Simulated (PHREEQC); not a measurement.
Dissolve 13 mmol/kgw NH4HF2, 18 mmol/kgw (NH4)2SiF6, 11 mmol/kgw H3PO4 and 0.062 mmol/kgw HCl at 25 °C. Closed to the air; pH follows from the charge balance.

Computed with PHREEQC (ion-association model, phreeqc.dat).

### Question
Give the saturation index SI = log(IAP/K) of SiO2(a) (SiO2), Quartz (SiO2), Chalcedony (SiO2), before anything precipitates. Which could form?

### Answer
SiO2(a) -5.41; Quartz -4.15; Chalcedony -4.57. All of them are undersaturated. (pH 2.63.)

SiF6-2 is the database's only silicon fluoride.

A positive SI says that a solid can form, not how fast.
